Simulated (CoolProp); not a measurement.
R1234ze(Z) at 341.89 K and 0.306 MPa is compressed adiabatically to 1.01 MPa with isentropic efficiency 0.85. Each further row changes one setting.

The numbers come from the reference Helmholtz-energy equation of state, Akasaka 2019 in CoolProp.

```tsv
case	work (kJ/kg)	final temperature (K)	final density (kg/m³)
as stated	?	?	?
efficiency 1	27.8	?	?
efficiency 0.65	42.7	?	?
```

Fill in the missing entries.


- as stated, work (kJ/kg): 32.7
- as stated, final temperature (K): 387.4
- as stated, final density (kg/m³): 42.9
- efficiency 1, final temperature (K): 383.1
- efficiency 1, final density (kg/m³): 43.8
- efficiency 0.65, final temperature (K): 396.2
- efficiency 0.65, final density (kg/m³): 41.2
